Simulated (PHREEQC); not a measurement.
A made-up water analysis in mg/L, 25 °C, pH 5.92, pe 0.6:

```
constituent           mg/L
------------------  ------
Na                    6.37
K                    0.854
Ca                   0.585
Mg                   0.213
Cl                    2.66
S(6) as SO4           5.42
Alkalinity as HCO3    9.05
Sr                  0.0116
Ba                   0.101
Fe(2)                0.539
```

Cl is adjusted to close the charge balance.
Valence states are taken as typed.

Equilibrium calculation in PHREEQC: ion-association model, phreeqc.dat.

Each row changes one thing in this solution. No solid was allowed to form.

```tsv
case	CO2 (mol/kgw)	HCO3- (mol/kgw)	FeHCO3+ (mol/kgw)	CaSO4 (mol/kgw)	MgSO4 (mol/kgw)	FeSO4 (mol/kgw)	SI of Siderite (FeCO3)
as made	0.000394	0.000149	1.28e-7	1.19e-7	9.37e-8	7.75e-8	-2.42
all concentrations times 3 at the same typed pH	0.00116	0.000445	___	9.10e-7	___	5.86e-7	___
Mg from 0.213 to 0.426 mg/L	0.000394	0.000149	1.28e-7	1.18e-7	1.86e-7	___	-2.42
pH from 5.92 to 6.92 at the same alkalinity	3.91e-5	0.000148	1.27e-7	1.19e-7	9.37e-8	7.73e-8	-1.43
Ca from 0.585 to 1.75 mg/L	___	0.000149	1.27e-7	3.48e-7	9.18e-8	7.60e-8	-2.43
```

What belongs in the gaps?


- all concentrations times 3 at the same typed pH, FeHCO3+ (mol/kgw): 1.04e-6
- all concentrations times 3 at the same typed pH, MgSO4 (mol/kgw): 7.18e-7
- all concentrations times 3 at the same typed pH, SI of Siderite (FeCO3): -1.52
- Mg from 0.213 to 0.426 mg/L, FeSO4 (mol/kgw): 7.70e-8
- Ca from 0.585 to 1.75 mg/L, CO2 (mol/kgw): 0.000393

Some of these states are supersaturated (in Barite, for instance).
